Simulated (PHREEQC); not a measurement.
Part of a PHREEQC output (ion-association model, phreeqc.dat) (species under 1e-09 mol/kgw left out):

```
Initial solution 1.

-----------------------------Solution composition------------------------------

	Elements           Molality       Moles

	Ba                2.017e-05   2.017e-05
	Ca                5.228e-03   5.228e-03
	Cl                1.708e-02   1.708e-02  Charge balance
	K                 5.178e-03   5.178e-03
	Mg                1.231e-02   1.231e-02
	Na                6.923e-02   6.923e-02
	S(6)              4.750e-02   4.750e-02
	Sr                9.496e-04   9.496e-04
	Zn                1.157e-04   1.157e-04

----------------------------Description of solution----------------------------

                                       pH  =   3.770
                                       pe  =   8.800
    Specific Conductance (µS/cm,  20°C)  = 7676
                        Density (g/cm³)  =   1.00502
                               Volume (L)  =   1.00254
                        Activity of water  =   0.998
                 Ionic strength (mol/kgw)  =   1.358e-01
                       Mass of water (kg)  =   1.000e+00
                 Total alkalinity (eq/kg)  =  -4.394e-04
                       Temperature (°C)  =  20.00
                  Electrical balance (eq)  =  -1.419e-11
 Percent error, 100*(Cat-|An|)/(Cat+|An|)  =  -0.00
                               Iterations  =   8
                                  Total H  = 1.110129e+02
                                  Total O  = 5.569623e+01

----------------------------Distribution of species----------------------------

                                               Log       Log       Log    mole V
   Species          Molality    Activity  Molality  Activity     Gamma  cm³/mol

   H+              2.086e-04   1.698e-04    -3.681    -3.770    -0.089      0.00
   H2O             5.551e+01   9.975e-01     1.744    -0.001     0.000     18.05
Ba            2.017e-05
   BaSO4           1.318e-05   1.359e-05    -4.880    -4.867     0.014     (0)
   Ba+2            6.995e-06   2.306e-06    -5.155    -5.637    -0.482    -12.21
Ca            5.228e-03
   Ca+2            3.065e-03   1.107e-03    -2.514    -2.956    -0.442    -17.44
   CaSO4           2.160e-03   2.228e-03    -2.666    -2.652     0.014      7.30
   CaHSO4+         3.030e-06   2.322e-06    -5.519    -5.634    -0.116     (0)
Cl            1.708e-02
   Cl-             1.708e-02   1.274e-02    -1.767    -1.895    -0.127     18.21
   ZnCl+           6.737e-07   5.044e-07    -6.172    -6.297    -0.126    -19.44
   ZnCl2           6.392e-09   6.595e-09    -8.194    -8.181     0.014    112.53
K             5.178e-03
   K+              4.827e-03   3.586e-03    -2.316    -2.445    -0.129      9.10
   KSO4-           3.517e-04   2.712e-04    -3.454    -3.567    -0.113     34.27
Mg            1.231e-02
   Mg+2            6.512e-03   2.471e-03    -2.186    -2.607    -0.421    -20.89
   MgSO4           5.794e-03   5.978e-03    -2.237    -2.223     0.014      5.63
Na            6.923e-02
   Na+             6.550e-02   5.041e-02    -1.184    -1.297    -0.114     -1.30
   NaSO4-          3.731e-03   2.878e-03    -2.428    -2.541    -0.113     16.88
S(6)          4.750e-02
   SO4-2           3.474e-02   1.176e-02    -1.459    -1.929    -0.470     15.01
   MgSO4           5.794e-03   5.978e-03    -2.237    -2.223     0.014      5.63
   NaSO4-          3.731e-03   2.878e-03    -2.428    -2.541    -0.113     16.88
   CaSO4           2.160e-03   2.228e-03    -2.666    -2.652     0.014      7.30
   SrSO4           4.104e-04   4.234e-04    -3.387    -3.373     0.014     24.04
   KSO4-           3.517e-04   2.712e-04    -3.454    -3.567    -0.113     34.27
   HSO4-           2.278e-04   1.745e-04    -3.643    -3.758    -0.116     40.20
   ZnSO4           4.730e-05   4.880e-05    -4.325    -4.312     0.014     22.58
   Zn(SO4)2-2      1.407e-05   4.852e-06    -4.852    -5.314    -0.462    -15.28
   BaSO4           1.318e-05   1.359e-05    -4.880    -4.867     0.014     (0)
   CaHSO4+         3.030e-06   2.322e-06    -5.519    -5.634    -0.116     (0)
Sr            9.496e-04
   Sr+2            5.393e-04   1.960e-04    -3.268    -3.708    -0.440    -16.97
   SrSO4           4.104e-04   4.234e-04    -3.387    -3.373     0.014     24.04
Zn            1.157e-04
   Zn+2            5.368e-05   1.841e-05    -4.270    -4.735    -0.465    -24.29
   ZnSO4           4.730e-05   4.880e-05    -4.325    -4.312     0.014     22.58
   Zn(SO4)2-2      1.407e-05   4.852e-06    -4.852    -5.314    -0.462    -15.28
   ZnCl+           6.737e-07   5.044e-07    -6.172    -6.297    -0.126    -19.44
   ZnCl2           6.392e-09   6.595e-09    -8.194    -8.181     0.014    112.53

------------------------------Saturation indices-------------------------------

  Phase               SI** log IAP   log K(293 K,   1 atm)

  Barite            2.33     -7.57   -9.89  BaSO4
  Celestite         0.99     -5.64   -6.63  SrSO4
  Gypsum           -0.31     -4.89   -4.58  CaSO4:2H2O
  H2(g)           -25.18    -28.27   -3.09  H2
  H2O(g)           -1.63     -0.00    1.63  H2O
  Halite           -4.76     -3.19    1.57  NaCl
  O2(g)           -34.63    -37.49   -2.85  O2
  Sylvite          -5.21     -4.34    0.87  KCl
  Zn(OH)2(e)       -8.70      2.80   11.50  Zn(OH)2

**For a gas, SI = log10(fugacity). Fugacity = pressure * phi / 1 atm.
  For ideal gases, phi = 1.
```

Task: What share of the Ca does its main species hold, and what mean charge does dissolved Ca carry?

Result: Ca+2 holds 59 % of the Ca; over all its species the charge per Ca is 1.17.

Precipitation was switched off in this run. The solution is supersaturated, for example in Barite, Celestite, so a real one may precipitate; this is no full list. Rows of some solids may be left out of the saturation table.
